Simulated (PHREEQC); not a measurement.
0.09 g of hydrous ferric oxide (600 m²/g; 0.2 weak and 0.005 strong sites per Fe, Dzombak-Morel constants, diffuse double layer) in 1 kg of water with 0.01 mol/kgw of an inert sodium salt and 0.61 mmol/kgw NaAsO2, at 25 °C; the pH is set by adding NaOH or the inert anion's acid. The system is closed to oxygen. No CO2 enters from the air. Nothing may precipitate in this run.

Base run: PHREEQC, ion-association model, wateq4f.dat. Each further column changes one thing. The table gives surface charge σ (C/m²).

```json
[
 {"pH": "4", "base": "0.061", "background salt from 0.01 to 0.001 mol/kgw": "…", "oxide from 0.09 to 0.45 g/kgw": "0.131"},
 {"pH": "5", "base": "0.030", "background salt from 0.01 to 0.001 mol/kgw": "0.018", "oxide from 0.09 to 0.45 g/kgw": "0.080"},
 {"pH": "6", "base": "0.015", "background salt from 0.01 to 0.001 mol/kgw": "0.009", "oxide from 0.09 to 0.45 g/kgw": "0.040"},
 {"pH": "7", "base": "0.006", "background salt from 0.01 to 0.001 mol/kgw": "0.004", "oxide from 0.09 to 0.45 g/kgw": "0.015"},
 {"pH": "8", "base": "0.001", "background salt from 0.01 to 0.001 mol/kgw": "…", "oxide from 0.09 to 0.45 g/kgw": "0.001"},
 {"pH": "9", "base": "-0.005", "background salt from 0.01 to 0.001 mol/kgw": "-0.003", "oxide from 0.09 to 0.45 g/kgw": "-0.012"},
 {"pH": "10", "base": "-0.022", "background salt from 0.01 to 0.001 mol/kgw": "-0.012", "oxide from 0.09 to 0.45 g/kgw": "-0.034"},
 {"pH": "11", "base": "-0.079", "background salt from 0.01 to 0.001 mol/kgw": "-0.048", "oxide from 0.09 to 0.45 g/kgw": "-0.087"},
 {"pH": "12", "base": "-0.222", "background salt from 0.01 to 0.001 mol/kgw": "…", "oxide from 0.09 to 0.45 g/kgw": "-0.223"}
]
```

Question: Fill in the missing entries.

Answer: 
- 4, background salt from 0.01 to 0.001 mol/kgw: 0.036
- 8, background salt from 0.01 to 0.001 mol/kgw: 0.000
- 12, background salt from 0.01 to 0.001 mol/kgw: -0.195
